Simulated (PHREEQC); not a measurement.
A solution holds 0.0011 mol Pb(NO3)2, 7e-05 mol LiCl and 0.024 mol KCl per kg of water, at 75 °C. Closed to the air; pH follows from the charge balance.

Model: ion-association model, phreeqc.dat, run in PHREEQC.

**Question.** Give the saturation index SI = log(IAP/K) of Pb(OH)2 (Pb(OH)2), Sylvite (KCl), before anything precipitates. Which could form?

**Answer.** Pb(OH)2 +0.99; Sylvite -4.52. Supersaturated: Pb(OH)2. (pH 5.65.)

Constants without temperature data keep their 25 °C values here.

A positive SI says that a solid can form, not how fast.
